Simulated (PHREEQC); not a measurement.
PHREEQC input (ion-association model, phreeqc.dat):

```
SOLUTION 1
  temp 25
  units mmol/kgw
  pH 7 charge
  Cl 6.9
  K 6.9
END
USE solution 1
INCREMENTAL_REACTIONS true
KINETICS 1
  Quartz
    -formula SiO2
    -m0 0.39
    -parms 1 1
  -steps 5e+06 5e+06 5e+06 5e+06 5e+06 5e+06 5e+06 5e+06 5e+06 5e+06 5e+06 5e+06 5e+06 5e+06 5e+06 5e+06
  -cvode true
EQUILIBRIUM_PHASES 1
  Sylvite 0 0
  O2(g) -0.68 10
SELECTED_OUTPUT 1
  -reset false
  -pH true
  -pe true
  -ionic_strength true
  -water true
  -kinetic_reactants Quartz
  -totals Cl K Si
  -molalities H+ K+ H4SiO4 Cl- OH- O2 H3SiO4- H2SiO4-2
  -equilibrium_phases Sylvite
  -saturation_indices Quartz
PRINT
  -reset false
END
```

Selected output (columns that matter, 16 of 16 rows; time (s) added in front):

```
time (s)	pH	Si	m_H+	m_H4SiO4	m_OH-	si_Quartz	dk_Quartz
5e+06	6.995	3.9606e-08	1.0941e-07	3.9543e-08	1.0934e-07	-3.4216	-3.9606e-08
1e+07	6.9948	7.9198e-08	1.0944e-07	7.9072e-08	1.0931e-07	-3.1207	-3.9591e-08
1.5e+07	6.9947	1.1877e-07	1.0947e-07	1.1859e-07	1.0928e-07	-2.9447	-3.9576e-08
2e+07	6.9946	1.5834e-07	1.095e-07	1.5808e-07	1.0925e-07	-2.8198	-3.9561e-08
2.5e+07	6.9945	1.9788e-07	1.0953e-07	1.9757e-07	1.0922e-07	-2.723	-3.9547e-08
3e+07	6.9943	2.3741e-07	1.0956e-07	2.3704e-07	1.0919e-07	-2.6439	-3.9532e-08
3.5e+07	6.9942	2.7693e-07	1.0959e-07	2.7649e-07	1.0915e-07	-2.577	-3.9517e-08
4e+07	6.9941	3.1643e-07	1.0963e-07	3.1593e-07	1.0912e-07	-2.5191	-3.9502e-08
4.5e+07	6.994	3.5592e-07	1.0966e-07	3.5535e-07	1.0909e-07	-2.468	-3.9487e-08
5e+07	6.9939	3.9539e-07	1.0969e-07	3.9476e-07	1.0906e-07	-2.4224	-3.9472e-08
5.5e+07	6.9937	4.3485e-07	1.0972e-07	4.3416e-07	1.0903e-07	-2.381	-3.9457e-08
6e+07	6.9936	4.7429e-07	1.0975e-07	4.7354e-07	1.09e-07	-2.3433	-3.9442e-08
6.5e+07	6.9935	5.1372e-07	1.0978e-07	5.129e-07	1.0897e-07	-2.3087	-3.9427e-08
7e+07	6.9934	5.5313e-07	1.0981e-07	5.5225e-07	1.0894e-07	-2.2766	-3.9412e-08
7.5e+07	6.9932	5.9252e-07	1.0984e-07	5.9159e-07	1.0891e-07	-2.2467	-3.9397e-08
8e+07	6.9931	6.3191e-07	1.0988e-07	6.3091e-07	1.0887e-07	-2.2187	-3.9382e-08
```

Complexes and solids missing from the database can't appear.
